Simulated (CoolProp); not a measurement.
The fluid at 372.69 K and 8.66 MPa flows at 3.9 m/s in a round tube of 25 mm bore and 45 µm roughness, fully developed (64/Re and Nu = 3.66 if laminar; Colebrook and Gnielinski if turbulent). The same conditions are run with several fluids, on thermodynamics alone (safety and materials aside).

Computed with CoolProp (reference Helmholtz-energy equation of state of each fluid (C2F6 (R116): Lemmon 2006; R507A: Lemmon 2003; R22: Kamei 1995; sulfur hexafluoride: Guder 2009; R1234yf: Lemmon 2022)). Blends and air are pseudo-pure fits.

Rank C2F6 (R116), R507A, R22, sulfur hexafluoride, R1234yf by Reynolds number, highest first.

sulfur hexafluoride (1640000), C2F6 (R116) (1450000), R22 (1360000), R507A (1100000), R1234yf (1060000)

| fluid | Darcy friction factor | pressure drop (Pa/m) | heat-transfer coefficient (W/(m² K)) | mass flow (kg/h) |
|---|---|---|---|---|
| C2F6 (R116) | 0.0229 | 4010 | 6600 | 3970 |
| R507A | 0.0230 | 5050 | 9830 | 4990 |
| R22 | 0.0229 | 6180 | 12600 | 6110 |
| sulfur hexafluoride | 0.0229 | 5350 | 9320 | 5290 |
| R1234yf | 0.0230 | 6070 | 9990 | 5990 |

Transport values come from each fluid's own correlations; those of C2F6 (R116), R22, R1234yf are estimates that may be off by 10 % or more.
